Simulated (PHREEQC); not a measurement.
KOH is added in steps, without added water, to 1 kg of water holding 0.002 mol Na2S and 0.017 mol CdCl2, at 21 °C. The system is closed to oxygen. No CO2 enters from the air. No solid was allowed to form.

Base run: PHREEQC, ion-association model, wateq4f.dat. Each further column changes one thing. The table gives Cd+2 (mol/kgw).

| KOH added (mol) | base | all activity coefficients set to 1 | Debye-Hückel limiting law | Davies equation for every ion | metal-ligand complexes left out |
|---|---|---|---|---|---|
| 0 | 0.00570 | 0.00394 | 0.00619 | 0.00568 | 0.0150 |
| 0.0035 | 0.00425 | 0.00295 | 0.00459 | 0.00424 | 0.0123 |
| 0.008167 | 0.00240 | 0.00164 | 0.00259 | 0.00240 | 0.00938 |
| 0.01167 | 0.00125 | 0.000787 | 0.00137 | 0.00125 | 0.00751 |
| 0.01633 | 0.000382 | 0.000190 | 0.000439 | 0.000380 | 0.00529 |
| 0.01983 | 0.000147 | 6.38e-5 | 0.000175 | 0.000146 | 0.00380 |
| 0.0245 | 4.50e-5 | 1.76e-5 | 5.59e-5 | 4.45e-5 | 0.00205 |
| 0.028 | 2.08e-5 | 7.69e-6 | 2.65e-5 | 2.06e-5 | 0.000989 |

In at least one series the solution becomes supersaturated in solids that the run did not let form, among them Cd(OH)2, CdOHCl, Greenockite. The polysulfide entries of wateq4f.dat were taken out for this run.
